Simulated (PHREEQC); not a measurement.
Part of a PHREEQC output (ion-association model, wateq4f.dat) (species under 1e-09 mol/kgw left out):

```
Initial solution 1.

-----------------------------Solution composition------------------------------

	Elements           Molality       Moles

	C(4)              1.900e-03   1.900e-03
	Cl                4.229e-02   4.229e-02
	Fe(3)             1.400e-02   1.400e-02
	Na                2.900e-04   2.900e-04

----------------------------Description of solution----------------------------

                                       pH  =   2.286      Charge balance
                                       pe  =   4.000
                        Activity of water  =   0.999
                 Ionic strength (mol/kgw)  =   7.135e-02
                       Mass of water (kg)  =   1.000e+00
                 Total alkalinity (eq/kg)  =  -2.800e-02
                       Total CO2 (mol/kg)  =   1.900e-03
                       Temperature (°C)  =  20.00
                  Electrical balance (eq)  =  -3.594e-13
 Percent error, 100*(Cat-|An|)/(Cat+|An|)  =  -0.00
                               Iterations  =  11
                                  Total H  = 1.110248e+02
                                  Total O  = 5.551618e+01

----------------------------Distribution of species----------------------------

                                               Log       Log       Log    mole V
   Species          Molality    Activity  Molality  Activity     Gamma  cm³/mol

   H+              6.162e-03   5.178e-03    -2.210    -2.286    -0.076      0.00
   H2O             5.551e+01   9.990e-01     1.744    -0.000     0.000     18.05
C(4)          1.900e-03
   CO2             1.900e-03   1.931e-03    -2.721    -2.714     0.007     (0)
   HCO3-           1.910e-07   1.547e-07    -6.719    -6.811    -0.092     (0)
Cl            4.229e-02
   Cl-             3.964e-02   3.132e-02    -1.402    -1.504    -0.102     (0)
   FeCl+2          2.256e-03   9.493e-04    -2.647    -3.023    -0.376     (0)
   FeCl2+          1.946e-04   1.561e-04    -3.711    -3.807    -0.096     (0)
   FeCl3           4.808e-07   4.888e-07    -6.318    -6.311     0.007     (0)
Fe(3)         1.400e-02
   Fe+3            5.645e-03   1.179e-03    -2.248    -2.928    -0.680     (0)
   FeOH+2          2.587e-03   1.089e-03    -2.587    -2.963    -0.376     (0)
   FeCl+2          2.256e-03   9.493e-04    -2.647    -3.023    -0.376     (0)
   Fe2(OH)2+4      1.342e-03   3.937e-05    -2.872    -4.405    -1.533     (0)
   FeCl2+          1.946e-04   1.561e-04    -3.711    -3.807    -0.096     (0)
   Fe3(OH)4+5      1.872e-04   7.543e-07    -3.728    -6.122    -2.395     (0)
   Fe(OH)2+        7.085e-05   5.736e-05    -4.150    -4.241    -0.092     (0)
   FeCl3           4.808e-07   4.888e-07    -6.318    -6.311     0.007     (0)
   Fe(OH)3         1.123e-09   1.142e-09    -8.949    -8.942     0.007     (0)
Na            2.900e-04
   Na+             2.900e-04   2.332e-04    -3.538    -3.632    -0.095     (0)

------------------------------Saturation indices-------------------------------

  Phase               SI** log IAP   log K(293 K,   1 atm)

  CO2(g)           -1.31     -2.71   -1.41  CO2
  Fe(OH)2.7Cl.3     5.83      2.79   -3.04  Fe(OH)2.7Cl0.3
  Fe(OH)3(a)       -0.96      3.93    4.89  Fe(OH)3
  Goethite          4.75      3.93   -0.82  FeOOH
  H2(g)           -12.57    -15.70   -3.13  H2
  H2O(g)           -1.64     -0.00    1.64  H2O
  Halite           -6.71     -5.14    1.57  NaCl
  Hematite         11.48      7.86   -3.62  Fe2O3
  Maghemite         1.47      7.86    6.39  Fe2O3
  Nahcolite        -9.85    -10.44   -0.59  NaHCO3
  Natron          -20.66    -22.17   -1.51  Na2CO3:10H2O
  O2(g)           -59.77    -62.62   -2.85  O2
  Thermonatrite   -22.33    -22.17    0.16  Na2CO3:H2O
  Trona           -32.04    -32.61   -0.57  NaHCO3:Na2CO3:2H2O

**For a gas, SI = log10(fugacity). Fugacity = pressure * phi / 1 atm.
  For ideal gases, phi = 1.
```

Q: What share of the Cl does its main species hold, and what mean charge does dissolved Cl carry?

A: Cl- holds 94 % of the Cl; over all its species the charge per Cl is -0.83.

No solid was allowed to form. Saturation is exceeded, for instance for Hematite (slow to form), Goethite (slow to form); the values hold only as long as no solid forms. Species that the database lacks are ignored. Rows of some solids may be left out of the saturation table. The pe isn't typed and stays at its default of 4, so the indices of metals, sulfur and redox gases mean little.
